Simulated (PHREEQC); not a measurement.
PHREEQC input (ion-association model, phreeqc.dat):

```
SOLUTION 1
  temp 73
  units mmol/kgw
  pH 7 charge
  S(6) 10
  Cu(2) 10
END
```

Output:

```
Initial solution 1.

-----------------------------Solution composition------------------------------

	Elements           Molality       Moles

	Cu(2)             1.000e-02   1.000e-02
	S(6)              1.000e-02   1.000e-02

----------------------------Description of solution----------------------------

                                       pH  =   4.425      Charge balance
                                       pe  =   4.000
    Specific Conductance (µS/cm,  73°C)  = 3312
                        Density (g/cm³)  =   0.97760
                               Volume (L)  =   1.02455
                        Activity of water  =   1.000
                 Ionic strength (mol/kgw)  =   2.681e-02
                       Mass of water (kg)  =   1.000e+00
                 Total alkalinity (eq/kg)  =   1.032e-15
                       Temperature (°C)  =  73.00
                  Electrical balance (eq)  =   1.066e-14
 Percent error, 100*(Cat-|An|)/(Cat+|An|)  =   0.00
                               Iterations  =   7
                                  Total H  = 1.110126e+02
                                  Total O  = 5.554631e+01

----------------------------Distribution of species----------------------------

                                               Log       Log       Log    mole V
   Species          Molality    Activity  Molality  Activity     Gamma  cm³/mol

   H+              4.331e-05   3.759e-05    -4.363    -4.425    -0.061      0.00
   OH-             5.932e-09   4.967e-09    -8.227    -8.304    -0.077     -4.13
   H2O             5.551e+01   9.997e-01     1.744    -0.000     0.000     18.46
Cu(2)         1.000e-02
   Cu+2            6.646e-03   3.516e-03    -2.177    -2.454    -0.277    -27.43
   CuSO4           3.260e-03   3.280e-03    -2.487    -2.484     0.003     16.63
   Cu2(OH)2+2      4.609e-05   2.320e-05    -4.336    -4.635    -0.298     (0)
   CuOH+           1.112e-06   9.351e-07    -5.954    -6.029    -0.075     (0)
   Cu(OH)2         5.163e-08   5.195e-08    -7.287    -7.284     0.003     (0)
   Cu(OH)3-        9.884e-17   8.325e-17   -16.005   -16.080    -0.075     (0)
   Cu(OH)4-2       8.777e-25   4.417e-25   -24.057   -24.355    -0.298     (0)
H(0)          1.318e-20
   H2              6.588e-21   6.629e-21   -20.181   -20.179     0.003     28.58
O(0)          4.149e-39
   O2              2.075e-39   2.087e-39   -38.683   -38.680     0.003     32.91
S(6)          1.000e-02
   SO4-2           6.690e-03   3.434e-03    -2.175    -2.464    -0.290     16.24
   CuSO4           3.260e-03   3.280e-03    -2.487    -2.484     0.003     16.63
   HSO4-           5.009e-05   4.219e-05    -4.300    -4.375    -0.075     41.55

------------------------------Saturation indices-------------------------------

  Phase               SI** log IAP   log K(346 K,   1 atm)

  H2(g)           -17.04    -20.18   -3.13  H2
  H2O(g)           -0.46     -0.00    0.46  H2O
  O2(g)           -35.59    -38.68   -3.09  O2

**For a gas, SI = log10(fugacity). Fugacity = pressure * phi / 1 atm.
  For ideal gases, phi = 1.
```

Precipitation was switched off in this run. Complexes and solids missing from the database can't appear. At this temperature some constants are extrapolated from 25 °C, and those without enthalpy data are left unchanged. Rows of some solids may be left out of the saturation table. The pe isn't typed and stays at its default of 4, so the indices of metals, sulfur and redox gases mean little. Solids whose constants lack an enthalpy keep their 25 °C log K in the table.
